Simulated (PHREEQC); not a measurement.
0.13 g of hydrous ferric oxide (600 m²/g; 0.2 weak and 0.005 strong sites per Fe, Dzombak-Morel constants, diffuse double layer) in 1 kg of water with 0.3 mol/kgw of an inert sodium salt and 0.11 mmol/kgw CdCl2, at 25 °C; the pH is set by adding NaOH or the inert anion's acid. Oxygen alone is held at its pressure in air (log pO2 = -0.68). The system is closed to CO2. Nothing may precipitate in this run.

The numbers come from PHREEQC with the ion-association model, wateq4f.dat.

| pH | Cd sorbed (%) | surface charge σ (C/m²) | surface potential ψ (mV) |
|---|---|---|---|
| 3 | 0.0 | 0.368 | 126 |
| 3.5 | 0.0 | 0.363 | 125 |
| 4 | 0.0 | … | 123 |
| 4.5 | 0.0 | 0.318 | … |
| 5 | 0.2 | 0.269 | … |
| 5.5 | 1.4 | … | 98 |
| 6 | 4.6 | 0.156 | 83 |
| 6.5 | 7.7 | 0.109 | … |
| 7 | … | … | 50 |
| 7.5 | 38.7 | 0.050 | … |
| 8 | 67.7 | 0.037 | 28 |
| 8.5 | 87.8 | 0.021 | 17 |
| 9 | 96.7 | 0.002 | 2 |

Question: Complete the blanks.

Answer: 
- 4, surface charge σ (C/m²): 0.349
- 4.5, surface potential ψ (mV): 118
- 5, surface potential ψ (mV): 110
- 5.5, surface charge σ (C/m²): 0.211
- 6.5, surface potential ψ (mV): 67
- 7, Cd sorbed (%): 15.5
- 7, surface charge σ (C/m²): 0.072
- 7.5, surface potential ψ (mV): 37

Species that the database lacks are ignored. The oxide is taken as insoluble; below pH 4 it would dissolve.
